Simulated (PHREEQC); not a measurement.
# City or well water

A made-up water analysis in mg/L, 25 °C, pH 7.27, pe -0.9: Na 3.45; K 0.016; Ca 19.3; Mg 7.04; Cl 17.8; S(6) as SO4 14.9; Alkalinity as HCO3 49.8; N(-3) as NH4 0.571; Ba 2.75; Br 0.0144; Fe(2) 0.143; B 0.0104; Si as SiO2 0.0231.

Valence states are taken as typed.

Equilibrium calculation in PHREEQC: ion-association model, phreeqc.dat.

Each row changes one thing in this solution. No solid was allowed to form.

| case | SO4-2 (mol/kgw) | CO2 (mol/kgw) | CaSO4 (mol/kgw) | MgSO4 (mol/kgw) | CaHCO3+ (mol/kgw) | MgHCO3+ (mol/kgw) | SI of Siderite (FeCO3) | SI of Barite (BaSO4) |
|---|---|---|---|---|---|---|---|---|
| as made | 0.000141 | 9.22e-5 | 7.56e-6 | 5.98e-6 | 3.88e-6 | 2.14e-6 | -1.01 | +1.08 |
| pH from 7.27 to 6.97 at the same alkalinity | 0.000140 | 0.000184 | 7.56e-6 | 5.98e-6 | 3.89e-6 | 2.14e-6 | -1.31 | +1.08 |
| pH from 7.27 to 6.27 at the same alkalinity | 0.000140 | ___ | ___ | 5.98e-6 | 3.90e-6 | 2.15e-6 | -2.00 | +1.08 |
| temperature from 25 to 70 °C at the same typed pH | 0.000131 | ___ | 9.02e-6 | 1.42e-5 | 5.16e-6 | 2.88e-6 | -0.63 | +0.72 |
| S(6) from 14.9 to 29.8 mg/L | 0.000282 | ___ | 1.47e-5 | 1.15e-5 | 3.79e-6 | 2.08e-6 | -1.02 | ___ |

Task: What belongs in the gaps?

Result: 
- pH from 7.27 to 6.27 at the same alkalinity, CO2 (mol/kgw): 0.000926
- pH from 7.27 to 6.27 at the same alkalinity, CaSO4 (mol/kgw): 7.57e-6
- temperature from 25 to 70 °C at the same typed pH, CO2 (mol/kgw): 8.14e-5
- S(6) from 14.9 to 29.8 mg/L, CO2 (mol/kgw): 9.19e-5
- S(6) from 14.9 to 29.8 mg/L, SI of Barite (BaSO4): +1.36

Species that the database lacks are ignored. Some of these states are supersaturated (in Barite, for instance). Away from 25 °C the constants follow the database's enthalpies or fits; those with neither stay at their 25 °C values.
